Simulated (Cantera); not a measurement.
# Transport properties of process gases

Gas mixture: 49.3 % CH3OH, 50.7 % NH3, at 1330 Pa, frozen composition.

Cantera's kinetic-theory transport with the Lennard-Jones parameters of GRI-Mech 3.0, ideal gas; thermal conductivity in the mixture-averaged form. Polar gases are described roughly by these parameters. The composition is frozen, though it would react at the higher temperatures.

| T (K) | ρ (kg/m³) | cp (J/kg/K) | μ (µPa s) | λ (mW/m/K) | Pr | D (cm²/s) CH4 | D (cm²/s) CO2 | D (cm²/s) NH3 |
|---|---|---|---|---|---|---|---|---|
| 400 | 0.00979 | 1839 | 13.5 | 35.5 | 0.703 | 24.8 | 17.2 | 20.0 |
| 550 | 0.00712 | 2188 | 18.7 | 57.6 | 0.710 | 45.1 | 31.9 | 37.8 |
| 700 | 0.00560 | 2501 | 23.6 | 82.4 | 0.717 | 69.8 | 50.0 | 60.3 |
| 850 | 0.00461 | 2752 | 28.2 | 108 | 0.717 | 98.6 | 71.3 | 87.1 |
| 1000 | 0.00392 | 2982 | 32.5 | 134 | 0.722 | 131 | 95.4 | 118 |
| 1150 | 0.00341 | 3169 | 36.6 | 160 | 0.723 | 167 | 122 | 152 |
D: mixture-averaged diffusion coefficient of that species in the mixture.
